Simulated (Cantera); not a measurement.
A Cantera script and what it prints.

```python
import numpy as np
import cantera as ct

gas_names = """
    H2S N2 NH3 H
""".split()
cond_names = """
    NiS(b) NiS(a) NiS(L) Ni3S4(s) Ni3S2(I) Ni3S2(II) Ni3S2(L) NiS2(s) NiS2(L)
""".split()


# ... load() reads the species with a 1 bar reference pressure and builds the phases ...
species = {s.name: s for s in load("nasa_gas.yaml", gas_names) + load("nasa_condensed.yaml", cond_names)}
# Each term lists the table entries of one substance; the one whose range holds T is used.
reactions = {
    '3 H2S(g) + N2(g) + 9 NiS = 2 NH3(g) + 3 Ni3S4':
        [(-3, ['H2S']), (-1, ['N2']), (-9, ['NiS(b)', 'NiS(a)', 'NiS(L)']), (2, ['NH3']), (3, ['Ni3S4(s)'])],
    '4 H2S(g) + Ni3S2 = 8 H(g) + 3 NiS2':
        [(-4, ['H2S']), (-1, ['Ni3S2(I)', 'Ni3S2(II)', 'Ni3S2(L)']), (8, ['H']), (3, ['NiS2(s)', 'NiS2(L)'])],
}


def pick(names, T):
    return next(species[n] for n in names if species[n].thermo.min_temp <= T <= species[n].thermo.max_temp)


results = []
for label, terms in reactions.items():
    print(label)
    print("     T/K   dH/kJ  dS/(J/K)   dG/kJ   log10 K")
    for T in [300, 373, 398, 423, 448, 473]:
        used = [(nu, pick(names, T)) for nu, names in terms]
        dH = sum(nu * s.thermo.h(T) for nu, s in used) / 1e6
        dS = sum(nu * s.thermo.s(T) for nu, s in used) / 1e3
        dG = dH - T * dS / 1e3
        logK = -dG * 1e6 / (ct.gas_constant * T * np.log(10))
        results.append((label, T, dH, dS, dG, logK, [s.name for _, s in used]))
        print(f"{T:8g} {dH:8.1f} {dS:8.1f} {dG:8.1f} {logK:8.2f}")
```

Result:

```
3 H2S(g) + N2(g) + 9 NiS = 2 NH3(g) + 3 Ni3S4
     T/K   dH/kJ  dS/(J/K)   dG/kJ   log10 K
     300   -142.9   -340.7    -40.7     7.08
     373   -141.8   -337.6    -15.9     2.23
     398   -141.3   -336.2     -7.5     0.98
     423   -140.6   -334.5      0.9    -0.11
     448   -139.8   -332.6      9.2    -1.08
     473   -138.8   -330.6     17.5    -1.94
4 H2S(g) + Ni3S2 = 8 H(g) + 3 NiS2
     T/K   dH/kJ  dS/(J/K)   dG/kJ   log10 K
     300   1648.4    177.5   1595.2  -277.74
     373   1657.2    203.7   1581.2  -221.43
     398   1660.1    211.2   1576.0  -206.84
     423   1662.9    218.2   1570.7  -193.95
     448   1665.8    224.6   1565.1  -182.48
     473   1668.5    230.6   1559.4  -172.21
```

Standard-state values (1 bar) from the NASA 1993 polynomials, evaluated with Cantera. Condensed species are held in their standard states even where they would react or evaporate.
